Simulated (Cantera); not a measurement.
Predominance diagram of Ti at 627 °C against the partial pressures of O2 and CO (log10, bar). Source: NASA polynomial tables (part measured, part estimated), evaluated in Cantera. Candidates: Ti(α), TiC(s), TiO(s), TiO2(rutile), Ti2O3(s), Ti3O5(s), Ti4O7(s). Only these pure phases compete in this equilibrium. TiC, TiO: taken at fixed stoichiometry. Not in the tables: Magnéli phases beyond Ti4O7, TiC-TiO solid solutions.

**Question.** Which phase is stable at these pairs, and which metal-bearing vapour leads over it? (-12.4, -13.1); (-23.2, -11.6); (-25.8, -8.7); (-33.9, -13.1); (-15.1, -13.1); (-15.1, -16); (1, -11.6)

**Answer.** 
| log p(O2) | log p(CO) | phase | chief vapour | log p (bar) |
|---|---|---|---|---|
| -12.4 | -13.1 | TiO2(rutile) | TiO2 | -26.5 |
| -23.2 | -11.6 | TiO2(rutile) | TiO2 | -26.5 |
| -25.8 | -8.7 | TiO2(rutile) | TiO2 | -26.5 |
| -33.9 | -13.1 | Ti4O7(s) | TiO | -26.6 |
| -15.1 | -13.1 | TiO2(rutile) | TiO2 | -26.5 |
| -15.1 | -16 | TiO2(rutile) | TiO2 | -26.5 |
| 1 | -11.6 | TiO2(rutile) | TiO2 | -26.5 |
